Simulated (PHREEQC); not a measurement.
1 kg of water holding 24 mmol/kgw KCl, 3.6 mmol/kgw NaCl, 21 mmol/kgw H3BO3 and 11 mmol/kgw MgCl2 is evaporated at 25 °C; the solids stay in contact with the brine. No CO2 enters from the air. Solids allowed: Bischofite, Brucite, Carnallite, Halite, Sylvite, Borax, Boric_acid,s, KB5O8:4H2O, K2B4O7:4H2O, NaBO2:4H2O, NaB5O8:5H2O, Teepleite, MgCl2_4H2O. Others were left out.

Model: Pitzer model, pitzer.dat, run in PHREEQC.

```
water left (kg)  ionic strength  water activity  Boric_acid,s (mol)  Sylvite (mol)  Na in solution (mol/kgw)  Mg in solution (mol/kgw)  Cl in solution (mol/kgw)    pH
---------------  --------------  --------------  ------------------  -------------  ------------------------  ------------------------  ------------------------  ----
1                        0.0606           0.998                   0              0                   0.00360                    0.0110                    0.0496  5.41
0.6755                   0.0897           0.997                   0              0                   0.00533                    0.0163                    0.0734  5.31
0.4563                    0.133           0.996                   0              0                   0.00789                    0.0241                     0.109  5.19
0.375                     0.162           0.995                   0              0                   0.00960                    0.0293                     0.132     …
0.2533                    0.239           0.993                   0              0                    0.0142                    0.0434                         …  4.99
0.1711                    0.354           0.990                   0              0                    0.0210                    0.0643                     0.290  4.82
0.1156                    0.524           0.985                   0              0                    0.0311                    0.0951                     0.429  4.61
0.07809                   0.776           0.977                   0              0                    0.0461                     0.141                     0.635  4.36
0.06418                   0.944           0.972                   0              0                    0.0561                     0.171                     0.773  4.21
0.04335                    1.40           0.958                   0              0                    0.0830                     0.254                      1.14  3.89
0.0293                     2.07           0.937                   0              0                     0.123                     0.375                      1.69  3.52
0.01979                    3.06           0.907             0.00396              0                     0.182                     0.556                      2.51  3.26
0.01337                    4.53           0.862             0.00992              0                     0.269                     0.823                      3.71     …
0.01099                    5.51           0.830              0.0121              0                     0.327                      1.00                      4.51  3.03
0.007427                   7.48               …              0.0158        0.00502                     0.485                      1.48                      6.00  2.84
0.005012                   8.96           0.705              0.0185         0.0157                     0.718                      2.19                      6.77  2.63
```

Task: Some entries are withheld; supply them.

Result: 
- 0.375, pH: 5.13
- 0.2533, Cl in solution (mol/kgw): 0.196
- 0.01337, pH: 3.12
- 0.007427, water activity: 0.762

Species that the database lacks are ignored.
